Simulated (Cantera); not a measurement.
Standard-state values (1 bar) from the NASA 1993 polynomials, evaluated with Cantera. Values are per mole of reaction as written; species without (g) are pure solids or liquids, kept so even where they would boil at 1 bar.

3 Sr(OH)2 = 6 H(g) + 3 Sr + 2 O3(g), with ΔH° = 4498.4 kJ and ΔS° = 1040.5 J/K at 300 K.

### Question
How far is the shortcut ΔG° ≈ ΔH°(300 K) − T·ΔS°(300 K) from the full temperature-dependent value at 623, 773, 923, 1073, 1223, 1373, 1523, 1673, 1823, 1973 K?

### Answer
```csv
T (K),shortcut (kJ),full (kJ),difference (kJ),difference in log10 K,condensed phases
623,3850.2,3846.0,4.2,-0.35,"Sr(OH)2(s), Sr(s)"
773,3694.1,3688.9,5.2,-0.35,"Sr(OH)2(s), Sr(s)"
923,3538.0,3545.9,-7.9,0.45,"Sr(OH)2(l), Sr(s)"
1073,3382.0,3406.4,-24.5,1.19,"Sr(OH)2(l), Sr(l)"
1223,3225.9,3267.0,-41.1,1.76,"Sr(OH)2(l), Sr(l)"
1373,3069.8,3129.9,-60.1,2.28,"Sr(OH)2(l), Sr(l)"
1523,2913.7,2994.8,-81.0,2.78,"Sr(OH)2(l), Sr(l)"
1673,2757.7,2861.5,-103.8,3.24,"Sr(OH)2(l), Sr(l)"
1823,2601.6,2729.7,-128.1,3.67,"Sr(OH)2(l), Sr(l)"
1973,2445.5,2599.2,-153.7,4.07,"Sr(OH)2(l), Sr(l)"
```
The shortcut ignores heat capacities and the phase changes listed.
